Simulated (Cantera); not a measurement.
Cantera with NASA thermochemical tables; ideal gases at 1 bar, condensed phases pure. Values are per mole of reaction as written; species without (g) are pure solids or liquids, kept so even where they would boil at 1 bar.

Between 350 and 500 K, where is each reaction favourable under standard conditions?
- 3 TiCl₂ + 4 C₃H₈(g) ⇌ 3 Ti + 10 CH₃(g) + 2 CHCl₃(g)
- 2 TiCl₃(g) + Cl₂(g) ⇌ 2 TiCl₄
- 12 H(g) + 3 C₂H₂(g) + 2 TiCl₃(g) ⇌ 2 Ti + 6 CH₃Cl(g)


- 3 TiCl₂ + 4 C₃H₈(g) ⇌ 3 Ti + 10 CH₃(g) + 2 CHCl₃(g): ΔG° is 2780 kJ at 350 K and 2584 kJ at 500 K; it stays positive (K < 1). ΔH° is 3239 kJ and ΔS° 1308 J/K at 500 K.
- 2 TiCl₃(g) + Cl₂(g) ⇌ 2 TiCl₄: ΔG° is -407 kJ at 350 K and -360 kJ at 500 K; it stays negative (K > 1). ΔH° is -509 kJ and ΔS° -299 J/K at 500 K.
- 12 H(g) + 3 C₂H₂(g) + 2 TiCl₃(g) ⇌ 2 Ti + 6 CH₃Cl(g): ΔG° is -2312 kJ at 350 K and -2128 kJ at 500 K; it stays negative (K > 1). ΔH° is -2757 kJ and ΔS° -1257 J/K at 500 K.
